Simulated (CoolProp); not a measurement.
A single-stage vapour-compression cycle with the fluid: evaporating at 242.15 K (dew point), condensing at 299.15 K (bubble point), superheat 10 K, subcooling 2 K, compressor efficiency 0.9, no pressure losses. The same conditions are run with several fluids, on thermodynamics alone (safety and materials aside).

Values from CoolProp's reference Helmholtz-energy equation of state of each fluid (1-butene: Lemmon 2005; fluoroethane (R161): Wu 2012; R507A: Lemmon 2003; R410A: Lemmon 2003; R1224YDZ: Akasaka 2023; R1123: Akasaka 2020). Blends and air are pseudo-pure fits.

```csv
fluid,cooling COP,pressure ratio,discharge temperature (K),refrigerating effect (kJ/kg),volumetric capacity (kJ/m³)
1-butene,3.13,8.87,324.2,308,290
fluoroethane (R161),3.03,7.00,346.3,312,1010
R507A,2.76,6.45,319.9,119,1230
R410A,2.85,6.59,345.9,180,1730
R1224YDZ,3.09,13.4,316.8,137,112
R1123,2.67,5.63,329.7,129,2120
```
